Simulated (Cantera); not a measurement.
Reactions in the system Cu-N-O

Cantera with NASA thermochemical tables; ideal gases at 1 bar, condensed phases pure. Values are per mole of reaction as written; species without (g) are pure solids or liquids, kept so even where they would boil at 1 bar.

4 CuO + N(g) = 2 Cu2O + NO2(g)

| T (K) | ΔH° (kJ) | ΔS° (J/K) | ΔG° (kJ) | log10 K |
|---|---|---|---|---|
| 1150 | -180.4 | 61.0 | -250.6 | 11.38 |
| 1175 | -181.0 | 60.5 | -252.1 | 11.21 |
| 1200 | -181.5 | 60.1 | -253.6 | 11.04 |
| 1225 | -182.1 | 59.6 | -255.1 | 10.88 |
| 1250 | -182.6 | 59.2 | -256.6 | 10.72 |

2 Cu2O = O2(g) + 4 Cu

```
T (K)  ΔH° (kJ)  ΔS° (J/K)  ΔG° (kJ)  log10 K
-----  --------  ---------  --------  -------
1150      333.4      142.5     169.5    -7.70
1175      333.0      142.2     166.0    -7.38
1200      332.7      141.9     162.4    -7.07
1225      332.3      141.6     158.9    -6.78
1250      332.0      141.3     155.4    -6.49
```

N(g) + 2 CuO = NO(g) + Cu2O

| T (K) | ΔH° (kJ) | ΔS° (J/K) | ΔG° (kJ) | log10 K |
|---|---|---|---|---|
| 1150 | -254.2 | 42.1 | -302.6 | 13.75 |
| 1175 | -254.6 | 41.8 | -303.7 | 13.50 |
| 1200 | -254.9 | 41.5 | -304.7 | 13.26 |
| 1225 | -255.3 | 41.2 | -305.8 | 13.04 |
| 1250 | -255.6 | 41.0 | -306.8 | 12.82 |
